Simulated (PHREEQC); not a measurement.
PHREEQC input (ion-association model, wateq4f.dat):

```
SOLUTION 1
  temp 25
  units mmol/kgw
  pH 7 charge
  F 12.1
  K 2.9
END
```

Output (species under 1e-12 mol/kgw left out):

```
Initial solution 1.

-----------------------------Solution composition------------------------------

	Elements           Molality       Moles

	F                 1.210e-02   1.210e-02
	K                 2.900e-03   2.900e-03

----------------------------Description of solution----------------------------

                                       pH  =   2.892      Charge balance
                                       pe  =   4.000
                        Activity of water  =   1.000
                 Ionic strength (mol/kgw)  =   4.268e-03
                       Mass of water (kg)  =   1.000e+00
                 Total alkalinity (eq/kg)  =  -9.200e-03
                       Temperature (°C)  =  25.00
                  Electrical balance (eq)  =   9.549e-14
 Percent error, 100*(Cat-|An|)/(Cat+|An|)  =   0.00
                               Iterations  =   7
                                  Total H  = 1.110216e+02
                                  Total O  = 5.550622e+01

----------------------------Distribution of species----------------------------

                                               Log       Log       Log    mole V
   Species          Molality    Activity  Molality  Activity     Gamma  cm³/mol

   H+              1.368e-03   1.283e-03    -2.864    -2.892    -0.028      0.00
   OH-             8.379e-12   7.802e-12   -11.077   -11.108    -0.031     (0)
   H2O             5.551e+01   9.997e-01     1.744    -0.000     0.000     18.07
F             1.210e-02
   HF              7.426e-03   7.433e-03    -2.129    -2.129     0.000     (0)
   F-              4.150e-03   3.864e-03    -2.382    -2.413    -0.031     (0)
   H2F2            1.438e-04   1.440e-04    -3.842    -3.842     0.000     (0)
   HF2-            1.184e-04   1.102e-04    -3.927    -3.958    -0.031     (0)
K             2.900e-03
   K+              2.900e-03   2.701e-03    -2.538    -2.569    -0.031     (0)

------------------------------Saturation indices-------------------------------

  Phase               SI** log IAP   log K(298 K,   1 atm)

  H2(g)           -13.78    -16.93   -3.15  H2
  H2O(g)           -1.51     -0.00    1.51  H2O
  O2(g)           -55.62    -58.51   -2.89  O2

**For a gas, SI = log10(fugacity). Fugacity = pressure * phi / 1 atm.
  For ideal gases, phi = 1.
```

Precipitation was switched off in this run. Rows of some solids may be left out of the saturation table. The pe isn't typed and stays at its default of 4, so the indices of metals, sulfur and redox gases mean little.
